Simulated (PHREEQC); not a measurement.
**Metal-bearing waste water**

Dissolve 0.0022 mol/kgw MnSO4 and 5.1e-05 mol/kgw H3AsO4 at 90 °C. Closed to the air; pH follows from the charge balance.

The numbers come from PHREEQC with the ion-association model, wateq4f.dat.

Each row changes one thing in this solution. This is a speciation only: nothing precipitates in the calculation.

```tsv
case	pH	ionic strength (mol/kgw)	SO4-2 (mol/kgw)	HSO4- (mol/kgw)	H3AsO4 (mol/kgw)	HAsO4-2 (mol/kgw)
as made	4.53	0.00645	0.00159	1.87e-5	4.46e-7	2.00e-7
0.0043 mol/kgw NaHCO3 added	7.26	0.0100	0.00174	3.58e-8	2.50e-10	(withheld)
MnSO4 from 0.0022 to 0.00044 mol/kgw	(withheld)	0.00160	0.000383	7.24e-6	6.54e-7	1.24e-7
0.0034 mol/kgw CO2 added	(withheld)	0.00646	0.00158	3.12e-5	7.44e-7	1.19e-7
temperature from 90 to 55 °C	4.43	0.00706	0.00175	9.98e-6	4.45e-7	1.39e-7
MnSO4 replaced by NiSO4 at the same molality	4.54	0.00710	0.00175	1.98e-5	4.31e-7	2.09e-7
MnSO4 from 0.0022 to 0.0011 mol/kgw	4.46	0.00357	0.000874	1.31e-5	5.44e-7	1.57e-7
H3AsO4 replaced by Na2HAsO4 at the same molality	6.95	0.00653	0.00161	7.20e-8	8.38e-10	2.61e-5
diluted 2-fold with water	4.75	0.00355	0.000879	6.66e-6	(withheld)	1.55e-7
```

### Question
Fill in the missing entries.

### Answer

- 0.0043 mol/kgw NaHCO3 added, HAsO4-2 (mol/kgw): 3.55e-5
- MnSO4 from 0.0022 to 0.00044 mol/kgw, pH: 4.38
- 0.0034 mol/kgw CO2 added, pH: 4.31
- diluted 2-fold with water, H3AsO4 (mol/kgw): 1.38e-7

Some of these states are supersaturated (in Rhodochrosite, for instance). At this temperature some constants are extrapolated from 25 °C, and those without enthalpy data are left unchanged. The database has no arsenate complexes of Mn.
